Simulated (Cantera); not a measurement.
A freely propagating, adiabatic, planar premixed flame of C2H4 : O2 : N2 = 1 : 2.31 : 7.62 (molar parts), equivalence ratio 1.3, unburnt at 623 K and 900 Torr; mixture-averaged transport, grid criteria slope 0.08 and curve 0.16, no radiation.

Detailed kinetics in Cantera: GRI-Mech 3.0 (53 species, 325 reactions). GRI-Mech 3.0 was tuned for natural gas; its chemistry of ethylene as a main component is partial and can be far from experiment. Burning velocities carry a grid error of a few per cent, more on coarse grids.

Question: Predict: laminar burning velocity; thermal thickness; peak x(C2H); peak x(H2O2); peak x(CH2CO); peak x(CH3).

Answer: 
| Item | Result |
|---|---|
| laminar burning velocity | 329 cm/s |
| thermal thickness | 0.169 mm |
| peak x(C2H) | 3.91e-5 |
| peak x(H2O2) | 0.000132 |
| peak x(CH2CO) | 0.00498 |
| peak x(CH3) | 0.00206 |
